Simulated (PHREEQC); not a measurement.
Part of a PHREEQC output (ion-association model, wateq4f.dat) (species under 1e-09 mol/kgw left out):

```
Initial solution 1.

-----------------------------Solution composition------------------------------

	Elements           Molality       Moles

	Ca                5.300e-03   5.300e-03
	Cl                1.600e-02   1.600e-02
	Fe(2)             4.000e-02   4.000e-02
	Na                5.400e-03   5.400e-03
	S(6)              4.000e-02   4.000e-02

----------------------------Description of solution----------------------------

                                       pH  =   5.890      Charge balance
                                       pe  =   4.000
                        Activity of water  =   0.998
                 Ionic strength (mol/kgw)  =   1.155e-01
                       Mass of water (kg)  =   1.000e+00
                 Total alkalinity (eq/kg)  =  -3.147e-16
                       Temperature (°C)  =  25.00
                  Electrical balance (eq)  =   3.136e-15
 Percent error, 100*(Cat-|An|)/(Cat+|An|)  =   0.00
                               Iterations  =   6
                                  Total H  = 1.110124e+02
                                  Total O  = 5.566622e+01

----------------------------Distribution of species----------------------------

                                               Log       Log       Log    mole V
   Species          Molality    Activity  Molality  Activity     Gamma  cm³/mol

   H+              1.573e-06   1.289e-06    -5.803    -5.890    -0.086      0.00
   OH-             1.033e-08   7.755e-09    -7.986    -8.110    -0.125     (0)
   H2O             5.551e+01   9.985e-01     1.744    -0.001     0.000     18.07
Ca            5.300e-03
   Ca+2            3.293e-03   1.235e-03    -2.482    -2.908    -0.426     (0)
   CaSO4           2.007e-03   2.061e-03    -2.697    -2.686     0.012     (0)
   CaHSO4+         2.013e-08   1.556e-08    -7.696    -7.808    -0.112     (0)
Cl            1.600e-02
   Cl-             1.579e-02   1.190e-02    -1.802    -1.924    -0.123     (0)
   FeCl+           2.085e-04   1.614e-04    -3.681    -3.792    -0.111     (0)
Fe(2)         4.000e-02
   Fe+2            2.556e-02   9.825e-03    -1.592    -2.008    -0.415     (0)
   FeSO4           1.423e-02   1.461e-02    -1.847    -1.835     0.012     (0)
   FeCl+           2.085e-04   1.614e-04    -3.681    -3.792    -0.111     (0)
   FeOH+           3.109e-06   2.407e-06    -5.507    -5.619    -0.111     (0)
   FeHSO4+         1.601e-07   1.238e-07    -6.796    -6.907    -0.112     (0)
Na            5.400e-03
   Na+             5.184e-03   4.013e-03    -2.285    -2.396    -0.111     (0)
   NaSO4-          2.158e-04   1.682e-04    -3.666    -3.774    -0.108     (0)
S(6)          4.000e-02
   SO4-2           2.355e-02   8.363e-03    -1.628    -2.078    -0.450     (0)
   FeSO4           1.423e-02   1.461e-02    -1.847    -1.835     0.012     (0)
   CaSO4           2.007e-03   2.061e-03    -2.697    -2.686     0.012     (0)
   NaSO4-          2.158e-04   1.682e-04    -3.666    -3.774    -0.108     (0)
   HSO4-           1.367e-06   1.048e-06    -5.864    -5.980    -0.115     (0)
   FeHSO4+         1.601e-07   1.238e-07    -6.796    -6.907    -0.112     (0)
   CaHSO4+         2.013e-08   1.556e-08    -7.696    -7.808    -0.112     (0)

------------------------------Saturation indices-------------------------------

  Phase               SI** log IAP   log K(298 K,   1 atm)

  Gypsum           -0.41     -4.99   -4.58  CaSO4:2H2O
  H2(g)           -19.78    -22.93   -3.15  H2
  H2O(g)           -1.51     -0.00    1.51  H2O
  Halite           -5.90     -4.32    1.58  NaCl
  Melanterite      -1.88     -4.09   -2.21  FeSO4:7H2O
  Mirabilite       -5.76     -6.88   -1.11  Na2SO4:10H2O
  O2(g)           -43.63    -46.52   -2.89  O2
  Portlandite     -13.93      8.87   22.80  Ca(OH)2
  Thenardite       -6.69     -6.87   -0.18  Na2SO4

**For a gas, SI = log10(fugacity). Fugacity = pressure * phi / 1 atm.
  For ideal gases, phi = 1.
```

**Question.** What share of the Na does its main species hold, and what mean charge does dissolved Na carry?

**Answer.** Na+ holds 96 % of the Na; over all its species the charge per Na is 0.92.

No solid was allowed to form. Complexes and solids missing from the database can't appear. Rows of some solids may be left out of the saturation table. The pe isn't typed and stays at its default of 4, so the indices of metals, sulfur and redox gases mean little.
